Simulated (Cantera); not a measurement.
Cantera run:

```python
import numpy as np
import cantera as ct

gas_names = """
    C CH CH2 CH3 CH2OH CH3O CH4 CH3OH CN CO CO2 COOH C2 C2H CHCO,ketyl C2H2,acetylene C2H2,vinylidene
    CH2CO,ketene C2H3,vinyl CH3CN CH3CO,acetyl C2H4 C2H4O,ethylen CH3CHO,ethanal CH3COOH (HCOOH)2 C2H5
    C2H6 CH3OCH3 C2H5OH CCN CNC C2N2 C2O C3 C3H3,propargyl C3H4,allene C3H4,propyne C3H4,cyclo-
    C3H5,allyl C3H6,propylene C3H6,cyclo- C3H6O C3H7,n-propyl C3H7,i-propyl C3H8 C3H8O,1propanol
    C3H8O,2propanol C3O2 C4 C4H2 C4H4,1,3-cyclo- C4H6,butadiene C4H6,2-butyne C4H6,cyclo- C4H8,1-butene
    C4H8,cis2-buten C4H8,tr2-butene C4H8,isobutene C4H8,cyclo- (CH3COOH)2 C4H9,n-butyl C4H9,i-butyl
    C4H9,s-butyl C4H9,t-butyl C4H10,isobutane C4H10,n-butane C4N2 C5 C5H6,1,3cyclo- C5H8,cyclo-
    C5H10,1-pentene C5H10,cyclo- C5H11,pentyl C5H11,t-pentyl C5H12,n-pentane C5H12,i-pentane
    CH3C(CH3)2CH3 C6H2 C6H5,phenyl C6H5O,phenoxy C6H6 C6H5OH,phenol C6H10,cyclo- C6H12,1-hexene
    C6H12,cyclo- C6H13,n-hexyl C7H7,benzyl C7H8 C7H8O,cresol C7H14,1-heptene C7H15,n-heptyl
    C7H16,n-heptane C8H8,styrene C8H10,ethylbenz C8H16,1-octene C8H17,n-octyl C8H18,isooctane
    C8H18,n-octane C9H19,n-nonyl C10H8,naphthale C10H21,n-decyl C12H9,o-bipheny C12H10,bipheny Fe FeC5O5
    FeO Fe(OH)2 H HCN HCO HCCN HNC HNCO HNO HNO2 HNO3 HO2 H2 HCHO,formaldehy HCOOH H2O H2O2 N NCO NH NH2
    NH3 NH2OH NO NO2 NO3 N2 N2H2 N2H4 N2O O OH O2 O3
""".split()
cond_names = """
    C(gr) C6H6(L) C7H8(L) C8H18(L),n-octa Fe(a) Fe(c) Fe(d) Fe(L) FeC5O5(L) FeO(s) FeO(L) Fe(OH)2(s)
    Fe(OH)3(s) Fe2O3(s) Fe3O4(s) H2O(s) H2O(L)
""".split()


def load(file, names, dense=False):
    # The tables refer to 1 bar. Condensed volumes are neglected.
    table = {s.name: s for s in ct.Species.list_from_file(file)}
    out = []
    for n in names:
        d = dict(table[n].input_data)
        d["thermo"] = dict(d["thermo"], **{"reference-pressure": 1e5})
        if dense:
            d["equation-of-state"] = {"model": "constant-volume", "density": "1e6 g/cm^3"}
        out.append(ct.Species.from_dict(d))
    return out


gas = ct.Solution(thermo="ideal-gas", species=load("nasa_gas.yaml", gas_names))
cond = {s.name: ct.Solution(thermo="fixed-stoichiometry", species=[s], name=s.name)
        for s in load("nasa_condensed.yaml", cond_names, dense=True)}
atoms = {
    'Fe': {'Fe': 1},
    'NH3': {'N': 1, 'H': 3},
    'CO': {'C': 1, 'O': 1},
}
top_T = {'C(gr)': 4500, 'Fe2O3(s)': 1830, 'Fe3O4(s)': 1870}  # K; cautious upper limits of use, not melting points


def equilibrate(T, P, feed):
    n = {}
    for name, mol in feed.items():
        for a, k in atoms[name].items():
            n[a] = n.get(a, 0.0) + k * mol
    gas.TPX = T, P, n
    mass = sum(n.values()) * gas.mean_molecular_weight
    gas.equilibrate("TP")
    valid = [c for c in cond.values() if c.min_temp <= T <= top_T.get(c.name, c.max_temp)]
    mix = ct.Mixture([(gas, mass / gas.mean_molecular_weight)] + [(c, 0.0) for c in valid])
    mix.T, mix.P = T, P
    mix.equilibrate("TP", solver="vcs", rtol=1e-11, max_steps=5000)
    return mix


results = []
feed = {'Fe': 1, 'NH3': 11, 'CO': 3.2}  # mol
P = 13332.2  # Pa
for T in [975, 1050, 1125, 1200, 1275, 1350, 1425, 1500, 1575, 1650, 1725, 1800, 1875]:
    mix = equilibrate(T, P, feed)
    results.append((T, P, feed, dict(zip(mix.species_names, mix.species_moles))))

top = {s: max(r[3][s] / sum(r[3][g] for g in gas_names) for r in results) for s in gas_names}
cols = sorted((s for s in top if top[s] > 0.0001), key=lambda s: -top[s])[:7]
seen = [c for c in cond_names if any(r[3].get(c, 0) > 1e-12 for r in results)]
print("log10 of partial pressures in bar; condensed amounts in mol")
print(f"{'T/K':>10s}" + "".join(f"{s[:9]:>10s}" for s in cols + seen))
for T, P, feed, n in results:
    ng = sum(n[g] for g in gas_names)
    print(f"{T:10.4g}" + "".join(f"{np.log10(max(n[s] / ng * P / 1e5, 1e-99)):10.3f}" for s in cols)
          + "".join(f"{n.get(c, 0):10.4g}" for c in seen))
```

It prints:

```
log10 of partial pressures in bar; condensed amounts in mol
       T/K        H2        N2        CO       CH4       H2O       CO2         H     C(gr)     Fe(a)     Fe(c)     Fe(d)     Fe(L)
       975    -1.066    -1.530    -1.799    -3.033    -3.086    -3.616    -9.475   0.02501         1         0         0         0
      1050    -1.062    -1.534    -1.780    -3.431    -3.518    -4.166    -8.622         0         1         0         0         0
      1125    -1.060    -1.535    -1.775    -3.810    -3.877    -4.633    -7.882         0         1         0         0         0
      1200    -1.060    -1.536    -1.773    -4.148    -4.191    -5.042    -7.235         0         0         1         0         0
      1275    -1.059    -1.536    -1.772    -4.459    -4.458    -5.392    -6.662         0         0         1         0         0
      1350    -1.059    -1.536    -1.772    -4.765    -4.666    -5.672    -6.152         0         0         1         0         0
      1425    -1.059    -1.536    -1.772    -5.087    -4.804    -5.873    -5.696         0         0         1         0         0
      1500    -1.059    -1.536    -1.772    -5.425    -4.879    -6.004    -5.284         0         0         1         0         0
      1575    -1.059    -1.536    -1.772    -5.764    -4.915    -6.090    -4.911         0         0    0.9999         0         0
      1650    -1.059    -1.536    -1.772    -6.087    -4.931    -6.150    -4.571         0         0    0.9995         0         0
      1725    -1.059    -1.536    -1.772    -6.389    -4.938    -6.197    -4.261         0         0         0    0.9982         0
      1800    -1.060    -1.536    -1.772    -6.668    -4.941    -6.235    -3.976         0         0         0    0.9944         0
      1875    -1.060    -1.537    -1.772    -6.927    -4.943    -6.269    -3.713         0         0         0         0    0.9846
```

Method: chemical equilibrium by Gibbs-energy minimisation in Cantera with the NASA 1993 tables (ideal gas, pure condensed phases). Condensed phases not in the tables: cementite and carbon dissolved in iron.
